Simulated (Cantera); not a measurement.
Input: 1 mol CCl4, 0.09 mol F2, at 2325 K and 13.3 mbar.

These are equilibrium values from Cantera (NASA tables, ideal gas, pure condensed phases), not measurements of a reactor. Candidate condensed phases: C; 27 gas species. Rates play no part.

Question: What is the equilibrium state?

Answer: 
```
Item               Result
--------------  ---------
x(Cl)               0.960
x(F)               0.0314
x(CF2)            0.00556
x(Cl2)            0.00265
x(CF)            0.000573
x(ClF)           0.000148
x(CF4)            3.30e-5
x(CF3)            2.45e-5
x(C2Cl2)          1.02e-5
n(C(graphite))  0.974 mol
gas amount      4.145 mol
```
